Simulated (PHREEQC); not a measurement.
Part of a PHREEQC output (Pitzer model, pitzer.dat) (species under 1e-09 mol/kgw left out):

```
Initial solution 1.

-----------------------------Solution composition------------------------------

	Elements           Molality       Moles

	B                 6.800e-03   6.800e-03
	Br                3.900e+00   3.900e+00
	Cl                8.200e-01   8.200e-01
	K                 3.900e+00   3.900e+00
	Mg                4.100e-01   4.100e-01
	Na                3.400e-03   3.400e-03

----------------------------Description of solution----------------------------

                                       pH  =   8.047      Charge balance
                                       pe  =   4.000
    Specific Conductance (µS/cm,  25°C)  = 236080
                        Density (g/cm³)  =   1.29661
                               Volume (L)  =   1.15972
                        Activity of water  =   0.835
                 Ionic strength (mol/kgw)  =   5.127e+00
                       Mass of water (kg)  =   1.000e+00
                 Total alkalinity (eq/kg)  =   3.400e-03
                       Temperature (°C)  =  25.00
                  Electrical balance (eq)  =   1.097e-12
 Percent error, 100*(Cat-|An|)/(Cat+|An|)  =   0.00
                               Iterations  =  21
                         Gamma iterations  =   6
                      Osmotic coefficient  =   1.10670
                         Density of water  =   0.99704
                                  Total H  = 1.110362e+02
                                  Total O  = 5.553002e+01

----------------------------Distribution of species----------------------------

                                                    MacInnes  MacInnes
                                MacInnes       Log       Log       Log    mole V
   Species          Molality    Activity  Molality  Activity     Gamma  cm³/mol

   OH-             2.371e-06   9.415e-07    -5.625    -6.026    -0.401      3.59
   H+              3.386e-09   8.978e-09    -8.470    -8.047     0.423      0.00
   H2O             5.551e+01   8.351e-01     1.744    -0.078     0.000     18.07
B             6.800e-03
   B(OH)3          3.660e-03   1.425e-03    -2.436    -2.846    -0.410     39.23
   MgB(OH)4+       2.897e-03   1.303e-03    -2.538    -2.885    -0.347     (0)
   B(OH)4-         2.422e-04   7.644e-05    -3.616    -4.117    -0.501     (0)
   B3O3(OH)4-      1.286e-07   1.370e-08    -6.891    -7.863    -0.973     (0)
   B4O5(OH)4-2     2.368e-09   6.450e-12    -8.626   -11.190    -2.565     (0)
Br            3.900e+00
   Br-             3.900e+00   2.713e+00     0.591     0.433    -0.158     26.11
Cl            8.200e-01
   Cl-             8.200e-01   4.879e-01    -0.086    -0.312    -0.225     19.96
K             3.900e+00
   K+              3.900e+00   2.634e+00     0.591     0.421    -0.171     11.75
Mg            4.100e-01
   Mg+2            4.068e-01   6.801e-01    -0.391    -0.167     0.223    -18.15
   MgB(OH)4+       2.897e-03   1.303e-03    -2.538    -2.885    -0.347     (0)
   MgOH+           2.582e-04   9.820e-05    -3.588    -4.008    -0.420     (0)
Na            3.400e-03
   Na+             3.400e-03   3.433e-03    -2.469    -2.464     0.004      1.05

------------------------------Saturation indices-------------------------------

  Phase               SI** log IAP   log K(298 K,   1 atm)

  Bischofite       -5.85     -1.26    4.59  MgCl2:6H2O
  Borax           -13.08     -0.61   12.46  Na2(B4O5(OH)4):8H2O
  Boric_acid,s     -2.82     -2.85   -0.03  B(OH)3
  Brucite          -1.34    -12.22  -10.88  Mg(OH)2
  Carnallite       -5.58     -1.15    4.42  KMgCl3:6H2O
  H2O(g)           -1.58     -0.08    1.50  H2O
  Halite           -4.36     -2.78    1.58  NaCl
  K2B4O7:4H2O      -8.28      5.63   13.91  K2B4O7:4H2O
  KB5O8:4H2O      -10.20     -5.53    4.67  KB5O8:4H2O
  MgCl2_2H2O      -15.50     -0.95   14.56  MgCl2:2H2O
  MgCl2_4H2O       -8.08     -1.10    6.98  MgCl2:4H2O
  NaB5O8:5H2O     -14.39     -8.49    5.89  NaB5O8:5H2O
  NaBO2:4H2O       -7.07      2.50    9.57  NaBO2:4H2O
  Sylvite          -0.79      0.11    0.90  KCl

**For a gas, SI = log10(fugacity). Fugacity = pressure * phi / 1 atm.
  For ideal gases, phi = 1.
```

Question: What share of the B does its main species hold, and what mean charge does dissolved B carry?

Answer: B(OH)3 holds 54 % of the B; over all its species the charge per B is 0.39.

This is a speciation only: nothing precipitates in the calculation. Species that the database lacks are ignored. In brines, pH and single-ion activities rest on the MacInnes convention. Rows of some solids may be left out of the saturation table. The pe isn't typed and stays at its default of 4, so the indices of metals, sulfur and redox gases mean little.
